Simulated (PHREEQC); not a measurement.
PHREEQC input (ion-association model, phreeqc.dat):

```
SOLUTION 1
  temp 39
  units mol/kgw
  pH 7 charge
  N(5) 0.4
  K 0.1226
  P 0.0026
END
```

Output (species under 1e-08 mol/kgw left out):

```
Initial solution 1.

-----------------------------Solution composition------------------------------

	Elements           Molality       Moles

	K                 1.226e-01   1.226e-01
	N(5)              4.000e-01   4.000e-01
	P                 2.600e-03   2.600e-03

----------------------------Description of solution----------------------------

                                       pH  =   0.671      Charge balance
                                       pe  =   4.000
    Specific Conductance (µS/cm,  39°C)  = 130886
                        Density (g/cm³)  =   1.00867
                               Volume (L)  =   1.02127
                        Activity of water  =   0.986
                 Ionic strength (mol/kgw)  =   4.001e-01
                       Mass of water (kg)  =   1.000e+00
                 Total alkalinity (eq/kg)  =  -2.800e-01
                       Temperature (°C)  =  39.00
                  Electrical balance (eq)  =   2.065e-11
 Percent error, 100*(Cat-|An|)/(Cat+|An|)  =   0.00
                               Iterations  =  11
                                  Total H  = 1.112976e+02
                                  Total O  = 5.671662e+01

----------------------------Distribution of species----------------------------

                                               Log       Log       Log    mole V
   Species          Molality    Activity  Molality  Activity     Gamma  cm³/mol

   H+              2.775e-01   2.131e-01    -0.557    -0.671    -0.115      0.00
   H2O             5.551e+01   9.864e-01     1.744    -0.006     0.000     18.15
K             1.226e-01
   K+              1.226e-01   8.007e-02    -0.912    -1.097    -0.185      9.88
N(5)          4.000e-01
   NO3-            4.000e-01   2.505e-01    -0.398    -0.601    -0.203     31.19
P             2.600e-03
   H3PO4           2.494e-03   2.734e-03    -2.603    -2.563     0.040     48.04
   H2PO4-          1.063e-04   7.432e-05    -3.974    -4.129    -0.155     34.04

------------------------------Saturation indices-------------------------------

  Phase               SI** log IAP   log K(312 K,   1 atm)

  H2(g)            -9.42    -12.55   -3.13  H2
  H2O(g)           -1.17     -0.01    1.16  H2O
  O2(g)           -60.00    -62.97   -2.98  O2

**For a gas, SI = log10(fugacity). Fugacity = pressure * phi / 1 atm.
  For ideal gases, phi = 1.
```

No solid was allowed to form. Away from 25 °C the constants follow the database's enthalpies or fits; those with neither stay at their 25 °C values. Rows of some solids may be left out of the saturation table. The pe isn't typed and stays at its default of 4, so the indices of metals, sulfur and redox gases mean little. Solids whose constants lack an enthalpy keep their 25 °C log K in the table.
